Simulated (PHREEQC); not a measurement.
PHREEQC input (ion-association model, phreeqc.dat):

```
SOLUTION 1
  temp 25
  units mol/kgw
  pH 7 charge
  N(5) 0.29
  Cl 0.190234
  Al 7.8e-05
  K 0.19
END
```

Output:

```
Initial solution 1.

-----------------------------Solution composition------------------------------

	Elements           Molality       Moles

	Al                7.800e-05   7.800e-05
	Cl                1.902e-01   1.902e-01
	K                 1.900e-01   1.900e-01
	N(5)              2.900e-01   2.900e-01

----------------------------Description of solution----------------------------

                                       pH  =   0.654      Charge balance
                                       pe  =   4.000
    Specific Conductance (µS/cm,  25°C)  = 107609
                        Density (g/cm³)  =   1.01512
                               Volume (L)  =   1.01707
                        Activity of water  =   0.984
                 Ionic strength (mol/kgw)  =   4.805e-01
                       Mass of water (kg)  =   1.000e+00
                 Total alkalinity (eq/kg)  =  -2.900e-01
                       Temperature (°C)  =  25.00
                  Electrical balance (eq)  =   2.369e-17
 Percent error, 100*(Cat-|An|)/(Cat+|An|)  =   0.00
                               Iterations  =  14
                                  Total H  = 1.113024e+02
                                  Total O  = 5.637622e+01

----------------------------Distribution of species----------------------------

                                               Log       Log       Log    mole V
   Species          Molality    Activity  Molality  Activity     Gamma  cm³/mol

   H+              2.900e-01   2.221e-01    -0.538    -0.654    -0.116      0.00
   OH-             7.053e-14   4.484e-14   -13.152   -13.348    -0.197     -2.96
   H2O             5.551e+01   9.837e-01     1.744    -0.007     0.000     18.07
Al            7.800e-05
   Al+3            7.800e-05   7.057e-06    -4.108    -5.151    -1.043    -40.42
   AlOH+2          1.338e-09   3.105e-10    -8.874    -9.508    -0.634    -26.70
   Al(OH)2+        1.553e-14   1.078e-14   -13.809   -13.967    -0.159     (0)
   Al(OH)3         6.300e-21   7.037e-21   -20.201   -20.153     0.048     (0)
   Al(OH)4-        8.784e-26   5.876e-26   -25.056   -25.231    -0.175     (0)
Cl            1.902e-01
   Cl-             1.902e-01   1.241e-01    -0.721    -0.906    -0.185     18.68
H(0)          6.250e-13
   H2              3.125e-13   3.491e-13   -12.505   -12.457     0.048     28.61
K             1.900e-01
   K+              1.900e-01   1.228e-01    -0.721    -0.911    -0.190      9.55
N(5)          2.900e-01
   NO3-            2.900e-01   1.788e-01    -0.538    -0.748    -0.210     30.16
O(0)          0.000e+00
   O2              0.000e+00   0.000e+00   -67.528   -67.480     0.048     30.40

------------------------------Saturation indices-------------------------------

  Phase               SI** log IAP   log K(298 K,   1 atm)

  Al(OH)3(a)      -14.01     -3.21   10.80  Al(OH)3
  Gibbsite        -11.32     -3.21    8.11  Al(OH)3
  H2(g)            -9.36    -12.46   -3.10  H2
  H2O(g)           -1.51     -0.01    1.50  H2O
  O2(g)           -64.59    -67.48   -2.89  O2
  Sylvite          -2.72     -1.82    0.90  KCl

**For a gas, SI = log10(fugacity). Fugacity = pressure * phi / 1 atm.
  For ideal gases, phi = 1.
```

No solid was allowed to form. Complexes and solids missing from the database can't appear. Rows of some solids may be left out of the saturation table. The pe isn't typed and stays at its default of 4, so the indices of metals, sulfur and redox gases mean little.
